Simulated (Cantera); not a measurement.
A perfectly stirred reactor is fed with C₂H₆ : O₂ : N₂ = 1 : 3.8 : 14.3 (molar parts), equivalence ratio 0.92, at 15.0 bar; it is adiabatic with a 725 K inlet, and is followed from long to short residence time, starting on the burning branch (τ in s: 0.13, 0.063, 0.031, 0.015, 0.0075, 0.0037, 0.0018, 0.00088, 0.00043, 0.00021, 0.0001, 5.1e-05, 2.5e-05).

Computed with Cantera and GRI-Mech 3.0 (53 species, 325 reactions). The pressure lies above the range GRI-Mech 3.0 was tuned for (to about 10 atm).

### Question
What does this change do: pressure from 15.0 bar to 2.30 bar?

### Answer
| quantity | before | after |
|---|---|---|
| blow-out, bracketed by the residence times tried | burning at 25.0 µs, the shortest tried | burning at 25.0 µs, the shortest tried |
| x(C₂H₆) at τ = 0.130 s | 9.12e-9 | 3.68e-8 |
| x(O₂) at τ = 0.130 s | 0.0154 | 0.0181 |
| x(H) at τ = 0.130 s | 0.000261 | 0.000716 |
| x(C₂H₂) at τ = 0.130 s | 4.18e-8 | 1.10e-7 |
| x(HCO) at τ = 0.130 s | 4.89e-9 | 9.75e-9 |
| x(C₂H₆) at τ = 1.80 ms | 6.29e-7 | 2.48e-6 |
| x(O₂) at τ = 1.80 ms | 0.0177 | 0.0235 |
| x(H) at τ = 1.80 ms | 0.000323 | 0.00171 |
| x(C₂H₂) at τ = 1.80 ms | 2.53e-6 | 4.02e-6 |
| x(HCO) at τ = 1.80 ms | 7.87e-8 | 4.79e-7 |
